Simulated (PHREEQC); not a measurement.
Predominance of Cd at 25 °C: total Cd 0.0007 mol/kgw, in an inert sodium salt; pH is set by adding NaOH or an inert acid, and the ionic strength runs from 0.014 to 0.41 mol/kgw over the map. No CO2 enters from the air. The second axis is log10 of total C(4) in mol/kgw; Cd is present as Cd, under 0.21 atm of O2. The run lets Cd(OH)2, Otavite precipitate or redissolve, and no other solid.  Each point names the form that holds most of the Cd.

The numbers come from PHREEQC with the ion-association model, wateq4f.dat.

```
log total C(4) | pH from 2 to 12 in steps of 0.83
    -1 | A A A A B B B B B B B B C
 -1.33 | A A A A B B B B B B B B C
 -1.67 | A A A A B B B B B B B B C
    -2 | A A A A B B B B B B B B C
 -2.33 | A A A A A B B B B B B B C
 -2.67 | A A A A A B B B B B B B C
    -3 | A A A A A B B B B B B C C
 -3.33 | A A A A A A B B B B B C C
 -3.67 | A A A A A A A A A C C C C
    -4 | A A A A A A A A A C C C C
 -4.33 | A A A A A A A A A C C C C
 -4.67 | A A A A A A A A C C C C C
    -5 | A A A A A A A A C C C C C
```

Key: A = Cd+2, B = Otavite (solid), C = Cd(OH)2 (solid).

Phases and species missing from the database can't appear, and slow reactions may keep a real system off this map.
